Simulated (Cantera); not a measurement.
Source: NASA polynomial tables (part measured, part estimated), evaluated in Cantera. Values are per mole of reaction as written; species without (g) are pure solids or liquids, kept so even where they would boil at 1 bar. NbO: taken at fixed stoichiometry.

### Question
Between 300 and 1248 K, where is each reaction favourable under standard conditions?
- 2 NbO = NbO2(g) + Nb

### Answer
- 2 NbO = NbO2(g) + Nb: ΔG° is 574 kJ at 300 K and 381 kJ at 1248 K; it stays positive (K < 1). ΔH° is 623 kJ and ΔS° 193 J/K at 1248 K.
